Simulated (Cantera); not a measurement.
Predominance diagram of Cu at 1325 K against the partial pressures of O2 and H2O (log10, bar). Standard-state values (1 bar) from the NASA 1993 polynomials, evaluated with Cantera. Candidates: Cu(s), CuO(s), Cu(OH)2(s), Cu2O(s). Only these pure phases compete in this equilibrium. 

Task: Which phase is stable at these pairs, and which metal-bearing vapour leads over it? (-1, 1); (-13, -2.5); (-6, -13); (-6, -3.7); (-9, -7.2); (-6, -8.3); (-15, -11.8)

Result: 
| log p(O2) | log p(H2O) | phase | chief vapour | log p (bar) |
|---|---|---|---|---|
| -1 | 1 | Cu2O(s) | Cu | -7.7 |
| -13 | -2.5 | Cu(s) | Cu | -6.6 |
| -6 | -13 | Cu(s) | Cu | -6.6 |
| -6 | -3.7 | Cu(s) | Cu | -6.6 |
| -9 | -7.2 | Cu(s) | Cu | -6.6 |
| -6 | -8.3 | Cu(s) | Cu | -6.6 |
| -15 | -11.8 | Cu(s) | Cu | -6.6 |
